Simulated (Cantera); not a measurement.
A closed system holds: 1 mol SiO₂, 1.4 mol C, 3.5 mol N₂, 3.8 mol CH₄, equilibrated at 0.180 bar.

Method: chemical equilibrium by Gibbs-energy minimisation in Cantera with the NASA 1993 tables (ideal gas, pure condensed phases). Candidate condensed phases: C, C₆H₆, C₇H₈, C₈H₁₈, H₂O, Si, SiC, SiO₂, Si₂N₂O, Si₃N₄; 151 gas species. Gases not in the tables: Si₂H₆ and higher silanes. Kinetics and transport are ignored.

Question: At 2200 K, list the 5 most abundant gas species with their mole fractions, and the condensed phases.

Answer: H₂ 0.564, N₂ 0.260, CO 0.150, HCN 0.0115, H 0.00997. Condensed: C(graphite) + SiC(s).
